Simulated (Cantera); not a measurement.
A perfectly stirred reactor is fed with 0.327 % C₂H₆, 0.535 % O₂, 99.1 % N₂, equivalence ratio 2.1, at 12.0 bar; it is held at 1275 K, and followed from long to short residence time.

Detailed kinetics in Cantera: GRI-Mech 3.0 (53 species, 325 reactions). The pressure lies above the range GRI-Mech 3.0 was tuned for (to about 10 atm).

One state of this run: x C₂H₆ = 7.85e-5; x O₂ = 0.000511; x HCO = 1.45e-9; x NO = 1.91e-9; x CH₃ = 2.40e-6; x H₂O₂ = 9.38e-9; x H₂O = 0.00422. x: mole fraction; the columns are a selection and need not sum to one.

### Question
Which value of τ (s) does it belong to?
A) 0.67
B) 2.0
C) 0.026
D) 0.077

### Answer
D, 0.077
